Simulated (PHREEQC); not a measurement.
Part of a PHREEQC output (ion-association model, wateq4f.dat) (species under 1e-09 mol/kgw left out):

```
Initial solution 1.

-----------------------------Solution composition------------------------------

	Elements           Molality       Moles

	C(4)              1.000e-02   1.000e-02
	Cl                1.300e-04   1.300e-04
	K                 1.000e-02   1.000e-02
	Na                2.200e-02   2.200e-02
	Ni                6.500e-05   6.500e-05
	P                 1.100e-02   1.100e-02

----------------------------Description of solution----------------------------

                                       pH  =   8.528      Charge balance
                                       pe  =   4.000
                        Activity of water  =   0.999
                 Ionic strength (mol/kgw)  =   4.222e-02
                       Mass of water (kg)  =   1.000e+00
                 Total alkalinity (eq/kg)  =   2.100e-02
                       Total CO2 (mol/kg)  =   1.000e-02
                       Temperature (°C)  =  20.00
                  Electrical balance (eq)  =  -5.799e-17
 Percent error, 100*(Cat-|An|)/(Cat+|An|)  =  -0.00
                               Iterations  =  10
                                  Total H  = 1.110333e+02
                                  Total O  = 5.558016e+01

----------------------------Distribution of species----------------------------

                                               Log       Log       Log    mole V
   Species          Molality    Activity  Molality  Activity     Gamma  cm³/mol

   OH-             2.775e-06   2.287e-06    -5.557    -5.641    -0.084     (0)
   H+              3.443e-09   2.966e-09    -8.463    -8.528    -0.065      0.00
   H2O             5.551e+01   9.991e-01     1.744    -0.000     0.000     18.05
C(4)          1.000e-02
   HCO3-           9.515e-03   7.984e-03    -2.022    -2.098    -0.076     (0)
   CO3-2           2.287e-04   1.134e-04    -3.641    -3.946    -0.305     (0)
   NaHCO3          8.038e-05   8.117e-05    -4.095    -4.091     0.004     (0)
   CO2             5.655e-05   5.710e-05    -4.248    -4.243     0.004     (0)
   NiCO3           4.581e-05   4.625e-05    -4.339    -4.335     0.004     (0)
   NaCO3-          3.519e-05   2.953e-05    -4.454    -4.530    -0.076     (0)
   Ni(CO3)2-2      1.900e-05   9.112e-06    -4.721    -5.040    -0.319     (0)
   NiHCO3+         7.290e-08   6.066e-08    -7.137    -7.217    -0.080     (0)
Cl            1.300e-04
   Cl-             1.300e-04   1.073e-04    -3.886    -3.970    -0.083     (0)
K             1.000e-02
   K+              9.904e-03   8.172e-03    -2.004    -2.088    -0.083     (0)
   KHPO4-          9.641e-05   8.090e-05    -4.016    -4.092    -0.076     (0)
Na            2.200e-02
   Na+             2.167e-02   1.808e-02    -1.664    -1.743    -0.079     (0)
   NaHPO4-         2.133e-04   1.790e-04    -3.671    -3.747    -0.076     (0)
   NaHCO3          8.038e-05   8.117e-05    -4.095    -4.091     0.004     (0)
   NaCO3-          3.519e-05   2.953e-05    -4.454    -4.530    -0.076     (0)
Ni            6.500e-05
   NiCO3           4.581e-05   4.625e-05    -4.339    -4.335     0.004     (0)
   Ni(CO3)2-2      1.900e-05   9.112e-06    -4.721    -5.040    -0.319     (0)
   Ni+2            1.148e-07   5.504e-08    -6.940    -7.259    -0.319     (0)
   NiHCO3+         7.290e-08   6.066e-08    -7.137    -7.217    -0.080     (0)
   NiOH+           2.151e-09   1.790e-09    -8.667    -8.747    -0.080     (0)
P             1.100e-02
   HPO4-2          1.039e-02   5.077e-03    -1.983    -2.294    -0.311     (0)
   H2PO4-          2.974e-04   2.496e-04    -3.527    -3.603    -0.076     (0)
   NaHPO4-         2.133e-04   1.790e-04    -3.671    -3.747    -0.076     (0)
   KHPO4-          9.641e-05   8.090e-05    -4.016    -4.092    -0.076     (0)
   PO4-3           3.491e-06   6.971e-07    -5.457    -6.157    -0.700     (0)

------------------------------Saturation indices-------------------------------

  Phase               SI** log IAP   log K(293 K,   1 atm)

  Bunsenite        -2.95      9.80   12.75  NiO
  CO2(g)           -2.84     -4.24   -1.41  CO2
  H2(g)           -25.06    -28.18   -3.13  H2
  H2O(g)           -1.64     -0.00    1.64  H2O
  Halite           -7.28     -5.71    1.57  NaCl
  Nahcolite        -3.25     -3.84   -0.59  NaHCO3
  Natron           -5.93     -7.44   -1.51  Na2CO3:10H2O
  Ni(OH)2          -0.62      9.80   10.42  Ni(OH)2
  Ni3(PO4)2        -2.79    -34.09  -31.30  Ni3(PO4)2
  O2(g)           -34.80    -37.65   -2.85  O2
  Thermonatrite    -7.59     -7.43    0.16  Na2CO3:H2O
  Trona           -10.70    -11.27   -0.57  NaHCO3:Na2CO3:2H2O

**For a gas, SI = log10(fugacity). Fugacity = pressure * phi / 1 atm.
  For ideal gases, phi = 1.
```

### Question
What share of the P does its main species hold, and what mean charge does dissolved P carry?

### Answer
HPO4-2 holds 94 % of the P; over all its species the charge per P is -1.95.

Precipitation was switched off in this run. Species that the database lacks are ignored. H3PO4, which wateq4f.dat lacks, is added to it with the constant of phreeqc.dat. The database has no phosphate complexes of Ni. The database's nickel carbonate constants are estimates that later reviews lower a good deal. Rows of some solids may be left out of the saturation table. The pe isn't typed and stays at its default of 4, so the indices of metals, sulfur and redox gases mean little.
